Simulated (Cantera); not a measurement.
Cantera with NASA thermochemical tables; ideal gases at 1 bar, condensed phases pure. Values are per mole of reaction as written; species without (g) are pure solids or liquids, kept so even where they would boil at 1 bar.

2 O(g) + 2 Cs + H2(g) ⇌ 2 CsOH, with ΔH° = -1331.8 kJ and ΔS° = -425.8 J/K at 300 K.

Q: How far is the shortcut ΔG° ≈ ΔH°(300 K) − T·ΔS°(300 K) from the full temperature-dependent value at 423, 523, 623, 723, 823 K?

A: 
| T (K) | shortcut (kJ) | full (kJ) | difference (kJ) | difference in log10 K | condensed phases |
|---|---|---|---|---|---|
| 423 | -1151.7 | -1150.2 | -1.5 | 0.19 | Cs(l), CsOH(s) |
| 523 | -1109.1 | -1108.0 | -1.1 | 0.11 | Cs(l), CsOH(s) |
| 623 | -1066.5 | -1068.8 | 2.3 | -0.19 | Cs(l), CsOH(l) |
| 723 | -1024.0 | -1031.1 | 7.2 | -0.52 | Cs(l), CsOH(l) |
| 823 | -981.4 | -993.9 | 12.5 | -0.79 | Cs(l), CsOH(l) |
The shortcut ignores heat capacities and the phase changes listed.
